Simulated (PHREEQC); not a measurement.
Part of a PHREEQC output (ion-association model, phreeqc.dat) (species under 1e-09 mol/kgw left out):

```
Initial solution 1.

-----------------------------Solution composition------------------------------

	Elements           Molality       Moles

	Br                5.000e-06   5.000e-06
	Fe(2)             1.200e-04   1.200e-04
	Li                5.000e-06   5.000e-06
	S(6)              1.200e-04   1.200e-04
	Tma               6.400e-06   6.400e-06

----------------------------Description of solution----------------------------

                                       pH  =   6.928      Charge balance
                                       pe  =   4.000
    Specific Conductance (µS/cm,  70°C)  = 67
                        Density (g/cm³)  =   0.97778
                               Volume (L)  =   1.02275
                        Activity of water  =   1.000
                 Ionic strength (mol/kgw)  =   4.661e-04
                       Mass of water (kg)  =   1.000e+00
                 Total alkalinity (eq/kg)  =   6.400e-06
                       Temperature (°C)  =  70.00
                  Electrical balance (eq)  =   3.319e-18
 Percent error, 100*(Cat-|An|)/(Cat+|An|)  =   0.00
                               Iterations  =   4
                                  Total H  = 1.110124e+02
                                  Total O  = 5.550670e+01

----------------------------Distribution of species----------------------------

                                               Log       Log       Log    mole V
   Species          Molality    Activity  Molality  Activity     Gamma  cm³/mol

   OH-             1.405e-06   1.367e-06    -5.852    -5.864    -0.012     -4.26
   H+              1.213e-07   1.182e-07    -6.916    -6.928    -0.011      0.00
   H2O             5.551e+01   1.000e+00     1.744    -0.000     0.000     18.43
Br            5.000e-06
   Br-             5.000e-06   4.866e-06    -5.301    -5.313    -0.012     24.91
Fe(2)         1.200e-04
   Fe+2            1.111e-04   9.989e-05    -3.954    -4.000    -0.046    -20.68
   FeOH+           5.099e-06   4.964e-06    -5.293    -5.304    -0.012     (0)
   FeSO4           3.790e-06   3.791e-06    -5.421    -5.421     0.000     -9.70
   Fe(OH)2         1.072e-08   1.072e-08    -7.970    -7.970     0.000     (0)
Li            5.000e-06
   Li+             4.998e-06   4.867e-06    -5.301    -5.313    -0.012     -2.43
   LiSO4-          2.278e-09   2.218e-09    -8.642    -8.654    -0.012     (0)
S(6)          1.200e-04
   SO4-2           1.162e-04   1.044e-04    -3.935    -3.981    -0.047     15.56
   FeSO4           3.790e-06   3.791e-06    -5.421    -5.421     0.000     -9.70
   HSO4-           3.810e-09   3.708e-09    -8.419    -8.431    -0.012     41.36
   LiSO4-          2.278e-09   2.218e-09    -8.642    -8.654    -0.012     (0)
Tma           6.400e-06
   Tma+            6.400e-06   6.230e-06    -5.194    -5.206    -0.012     (0)

------------------------------Saturation indices-------------------------------

  Phase               SI** log IAP   log K(343 K,   1 atm)

  H2(g)           -22.04    -25.17   -3.14  H2
  H2O(g)           -0.51     -0.00    0.51  H2O
  Melanterite      -6.18     -7.98   -1.80  FeSO4:7H2O
  O2(g)           -26.32    -29.41   -3.09  O2

**For a gas, SI = log10(fugacity). Fugacity = pressure * phi / 1 atm.
  For ideal gases, phi = 1.
```

Q: What share of the Fe does its main species hold, and what mean charge does dissolved Fe carry?

A: Fe+2 holds 93 % of the Fe; over all its species the charge per Fe is 1.89.

No solid was allowed to form. (CH3)4N+ isn't in the database: it is added as a free cation with an ion size of 4 Å. Constants without temperature data keep their 25 °C values here. Rows of some solids may be left out of the saturation table. The pe isn't typed and stays at its default of 4, so the indices of metals, sulfur and redox gases mean little. The printed conductance leaves out ions that have no diffusion coefficient in the database. Solids whose constants lack an enthalpy keep their 25 °C log K in the table.
